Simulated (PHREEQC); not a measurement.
**Acid mine or pickling water: an equilibrium model**

Synthetic water in mg/kgw, 25 °C, pH 4.17, pe 11.9: Na 101; K 1.94; Ca 90.9; Mg 25.9; Cl 107; S(6) as SO4 406; Sr 0.172.

Cl is adjusted to close the charge balance.
Valence states are taken as typed.

The numbers come from PHREEQC with the ion-association model, wateq4f.dat.

Each row changes one thing in this solution. Precipitation was switched off in this run.

| case | ionic strength (mol/kgw) | SO4-2 (mol/kgw) | Ca+2 (mol/kgw) | Mg+2 (mol/kgw) | CaSO4 (mol/kgw) | MgSO4 (mol/kgw) | SI of Gypsum (CaSO4:2H2O) | SI of Celestite (SrSO4) |
|---|---|---|---|---|---|---|---|---|
| as made | 0.0158 | 0.00345 | 0.00180 | 0.000815 | 0.000466 | 0.000250 | -1.05 | -2.06 |
| temperature from 25 to 20 °C at the same typed pH | 0.0159 | 0.00348 | 0.00181 | 0.000837 | 0.000454 | … | -1.04 | -2.06 |
| all concentrations times 3 at the same typed pH | 0.0429 | 0.00923 | 0.00476 | … | 0.00205 | … | -0.40 | -1.41 |
| Mg from 25.9 to 12.9 mg/kgw | 0.0146 | 0.00354 | 0.00178 | 0.000400 | 0.000489 | … | -1.03 | -2.04 |

**Question.** Complete the blanks.

**Answer.** 
- temperature from 25 to 20 °C at the same typed pH, MgSO4 (mol/kgw): 0.000229
- all concentrations times 3 at the same typed pH, Mg+2 (mol/kgw): 0.00211
- all concentrations times 3 at the same typed pH, MgSO4 (mol/kgw): 0.00109
- Mg from 25.9 to 12.9 mg/kgw, MgSO4 (mol/kgw): 0.000130
